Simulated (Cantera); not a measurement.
Predominance diagram of B at 1500 K against the partial pressures of O2 and N2 (log10, bar). Source: NASA polynomial tables (part measured, part estimated), evaluated in Cantera. Candidates: B(s), BN(s), B2O3(l). Only these pure phases compete in this equilibrium. 

```
log p(N2) \ log p(O2)
        columns: -18, -17.2, -16.4, -15.5, -14.7, -13.9, -13.1, -12.3, -11.5, -10.6, -9.8, -9, -8.2, -7.4, -6.5, -5.7, -4.9, -4.1, -3.3, -2.5, -1.6, -0.8, 0
      0  A A A B B B B B B B B B B B B B B B B B B B B
   -1.1  A A A B B B B B B B B B B B B B B B B B B B B
   -2.2  A A B B B B B B B B B B B B B B B B B B B B B
   -3.3  A B B B B B B B B B B B B B B B B B B B B B B
   -4.4  B B B B B B B B B B B B B B B B B B B B B B B
   -5.5  B B B B B B B B B B B B B B B B B B B B B B B
   -6.5  B B B B B B B B B B B B B B B B B B B B B B B
   -7.6  B B B B B B B B B B B B B B B B B B B B B B B
   -8.7  B B B B B B B B B B B B B B B B B B B B B B B
   -9.8  B B B B B B B B B B B B B B B B B B B B B B B
  -10.9  B B B B B B B B B B B B B B B B B B B B B B B
    -12  B B B B B B B B B B B B B B B B B B B B B B B
```

A: BN(s); B: B2O3(l).
